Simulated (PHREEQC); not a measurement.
Synthetic water in mg/L, 25 °C, pH 2.71, pe 8.7: Na 29.8; K 2.36; Ca 136; Mg 14.8; Cl 103; S(6) as SO4 486; Mn(2) 0.0766.

Cl is adjusted to close the charge balance.
Valence states are taken as typed.

The numbers come from PHREEQC with the ion-association model, wateq4f.dat.

Q: Give the saturation index SI = log(IAP/K) of Epsomite (MgSO4:7H2O), Gypsum (CaSO4:2H2O), before anything precipitates. Which could form?

A: Epsomite -4.06; Gypsum -0.86. All of them are undersaturated. (pH 2.71.)

A positive SI says that a solid can form, not how fast.
